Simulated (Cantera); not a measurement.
Feed: 1 mol Ti(OiPr)₄, 24 mol H₂O, 290 mol N₂, 1.3 mol H₂, at 1500 K and 0.133 bar.

These are equilibrium values from Cantera (NASA tables, ideal gas, pure condensed phases), not measurements of a reactor. Candidate condensed phases: C, C₆H₆, C₇H₈, C₈H₁₈, H₂O, Ti, TiC, TiN, TiO, TiO₂, Ti₂O₃, Ti₃O₅, Ti₄O₇; 139 gas species. The feed counts by its element totals alone. Equilibrium is a limit: real reactors are often held back by kinetics, nucleation or transport.

Base state: N₂ 0.850, H₂ 0.0793, H₂O 0.0358, CO 0.0299, CO₂ 0.00522, H 1.36e-5 (mole fractions); condensed: TiO₂(rutile).

Problem. What changes in the equilibrium state with this change: temperature from 1500 K to 1898.15 K?

Solution. 
| species | before | after |
|---|---|---|
| N₂ | 0.850 | 0.849 |
| H₂ | 0.0793 | 0.0774 |
| H₂O | 0.0358 | 0.0374 |
| CO₂ | 0.00522 | 0.00362 |
| CO | 0.0299 | 0.0315 |
| OH | 1.75e-7 | 2.35e-5 |
| H | 1.36e-5 | 0.000596 |
| TiO₂(rutile), mol | 1.00 | 1.000 |

Problem. What changes in the equilibrium state with this change: Ti(OiPr)₄ replaced by Ti?

Solution. 
```
species             before    after
-----------------  -------  -------
N₂                   0.850    0.920
H₂O                 0.0358   0.0698
H₂                  0.0793   0.0105
CO                  0.0299        0
CO₂                0.00522        0
H                  1.36e-5  4.93e-6
TiO₂(rutile), mol     1.00     1.00
```
